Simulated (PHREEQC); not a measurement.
Part of a PHREEQC output (ion-association model, wateq4f.dat) (species under 1e-09 mol/kgw left out):

```
Initial solution 1.

-----------------------------Solution composition------------------------------

	Elements           Molality       Moles

	As(5)             4.700e-04   4.700e-04
	F                 7.240e-01   7.240e-01
	N(5)              5.700e-03   5.700e-03
	Si                1.100e-01   1.100e-01

----------------------------Description of solution----------------------------

                                       pH  =   0.754      Charge balance
                                       pe  =   4.000
                        Activity of water  =   0.993
                 Ionic strength (mol/kgw)  =   3.361e-01
                       Mass of water (kg)  =   1.000e+00
                 Total alkalinity (eq/kg)  =  -7.302e-01
                       Temperature (°C)  =  20.00
                  Electrical balance (eq)  =  -8.049e-16
 Percent error, 100*(Cat-|An|)/(Cat+|An|)  =  -0.00
                               Iterations  =  11
                                  Total H  = 1.113035e+02
                                  Total O  = 5.552520e+01

----------------------------Distribution of species----------------------------

                                               Log       Log       Log    mole V
   Species          Molality    Activity  Molality  Activity     Gamma  cm³/mol

   H+              2.261e-01   1.762e-01    -0.646    -0.754    -0.108      0.00
   H2O             5.551e+01   9.932e-01     1.744    -0.003     0.000     18.05
As(5)         4.700e-04
   H3AsO4          4.502e-04   4.864e-04    -3.347    -3.313     0.034     (0)
   H2AsO4-         1.980e-05   1.452e-05    -4.703    -4.838    -0.135     (0)
F             7.240e-01
   SiF6-2          1.100e-01   2.754e-02    -0.959    -1.560    -0.601     (0)
   HF              4.803e-02   5.190e-02    -1.318    -1.285     0.034     (0)
   H2F2            7.762e-03   8.387e-03    -2.110    -2.076     0.034     (0)
   F-              3.220e-04   2.146e-04    -3.492    -3.668    -0.176     (0)
   HF2-            6.148e-05   4.098e-05    -4.211    -4.387    -0.176     (0)
N(5)          5.700e-03
   NO3-            5.700e-03   3.708e-03    -2.244    -2.431    -0.187     (0)
Si            1.100e-01
   SiF6-2          1.100e-01   2.754e-02    -0.959    -1.560    -0.601     (0)
   H4SiO4          1.088e-07   1.175e-07    -6.963    -6.930     0.034     (0)

------------------------------Saturation indices-------------------------------

  Phase               SI** log IAP   log K(293 K,   1 atm)

  As2O5(cr)       -14.94     -6.62    8.32  As2O5
  Chalcedony       -3.31     -6.92   -3.61  SiO2
  Cristobalite     -3.27     -6.92   -3.66  SiO2
  H2(g)            -9.51    -12.64   -3.13  H2
  H2O(g)           -1.64     -0.00    1.64  H2O
  O2(g)           -65.90    -68.76   -2.85  O2
  Quartz           -2.87     -6.92   -4.06  SiO2
  Silicagel        -3.85     -6.92   -3.07  SiO2
  SiO2(a)          -4.17     -6.92   -2.75  SiO2

**For a gas, SI = log10(fugacity). Fugacity = pressure * phi / 1 atm.
  For ideal gases, phi = 1.
```

Question: What share of the As does its main species hold, and what mean charge does dissolved As carry?

Answer: H3AsO4 holds 96 % of the As; over all its species the charge per As is -0.04.

Precipitation was switched off in this run. Complexes and solids missing from the database can't appear. SiF6-2 is the database's only silicon fluoride. Rows of some solids may be left out of the saturation table. The pe isn't typed and stays at its default of 4, so the indices of metals, sulfur and redox gases mean little.
